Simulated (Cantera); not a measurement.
Input (Python, Cantera):

```python
import numpy as np
import cantera as ct

gas = ct.Solution("gri30.yaml")


def delay(T, t_max=10):
    gas.TPX = T, 1000000, {'C2H4': 1, 'O2': 4.84, 'N2': 18.2}
    reactor = ct.IdealGasConstPressureReactor(gas, clone=False)
    net = ct.ReactorNet([reactor])
    net.rtol, net.atol = 1e-8, 1e-16
    while net.time < t_max:
        t_old, T_old = net.time, reactor.T
        net.step()
        if reactor.T > T + 400:  # ignition: a rise of 400 K
            return t_old + (T + 400 - T_old) / (reactor.T - T_old) * (net.time - t_old)
    return np.nan


taus = []
for T in [1200, 1300, 1400, 1500, 1600, 1700]:
    taus.append(delay(T))
    print(f"T0 = {T:6g} K   tau = {taus[-1]:.4e} s")
```

Output:

```
T0 =   1200 K   tau = 9.5368e-04 s
T0 =   1300 K   tau = 1.0216e-04 s
T0 =   1400 K   tau = 1.7243e-05 s
T0 =   1500 K   tau = 6.6134e-06 s
T0 =   1600 K   tau = 3.6978e-06 s
T0 =   1700 K   tau = 2.4187e-06 s
```

Detailed kinetics in Cantera: GRI-Mech 3.0 (53 species, 325 reactions). GRI-Mech 3.0 was tuned for natural gas; its chemistry of ethylene as a main component is partial and can be far from experiment.
